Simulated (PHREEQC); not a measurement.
Predominance of As at 25 °C: total As 2e-05 mol/kgw, S(6) 0.0041, Br 0.00013, in an inert sodium salt; pH is set by adding NaOH or an inert acid, and the ionic strength runs from 0.014 to 0.15 mol/kgw over the map. No CO2 enters from the air. The second axis is pe, inside the stability field of water, with full redox equilibrium. The run lets Arsenolite, Orpiment, As_native, Realgar precipitate or redissolve, and no other solid.  Each point names the form that holds most of the As.

The numbers come from PHREEQC with the ion-association model, wateq4f.dat.

### Question
At pe = 3, how does the predominant form change with pH (grid from 1 to 13, step 1)?

### Answer
Orpiment (solid) at pH 1; H3AsO3 (aq) at pH 2 to 5; H2AsO4- at pH 6; HAsO4-2 at pH 7 to 11; AsO4-3 at pH 12 to 13.

### Question
At pe = -5, how does the predominant form change with pH (grid from 6 to 13, step 1)?

### Answer
AsS(OH)(HS)- at pH 6 to 8; H3AsO3 (aq) at pH 9; HAsO4-2 at pH 10 to 11; AsO4-3 at pH 12 to 13.

Phases and species missing from the database can't appear, and slow reactions may keep a real system off this map.  Bromine and chlorine redox is not in the database.
